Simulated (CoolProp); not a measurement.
A single-stage vapour-compression cycle with the fluid: evaporating at 270.15 K (dew point), condensing at 335.15 K (bubble point), superheat 10 K, subcooling 0 K, compressor efficiency 0.65, no pressure losses. The same conditions are run with several fluids, on thermodynamics alone (safety and materials aside).

Model: reference Helmholtz-energy equation of state of each fluid (R115: Lemmon 2016; R1224YDZ: Akasaka 2023; R123: Younglove 1994; R236EA: Rui 2013; fluoroethane (R161): Wu 2012; R1234ze(E): Thol 2016), in CoolProp.

Problem. Rank R115, R1224YDZ, R123, R236EA, fluoroethane (R161), R1234ze(E) by cooling COP, highest first.

Solution. R123 (2.08), R1224YDZ (1.95), fluoroethane (R161) (1.87), R236EA (1.82), R1234ze(E) (1.77), R115 (1.28)

```
fluid                pressure ratio  discharge temperature (K)  refrigerating effect (kJ/kg)  volumetric capacity (kJ/m³)
-------------------  --------------  -------------------------  ----------------------------  ---------------------------
R115                           5.37                      347.6                          42.7                         1260
R1224YDZ                       9.63                      358.0                           110                          346
R123                           10.7                      369.2                           122                          232
R236EA                         9.26                      348.9                          95.4                          440
fluoroethane (R161)            5.73                      392.5                           244                         2160
R1234ze(E)                     6.91                      359.2                           103                         1040
```
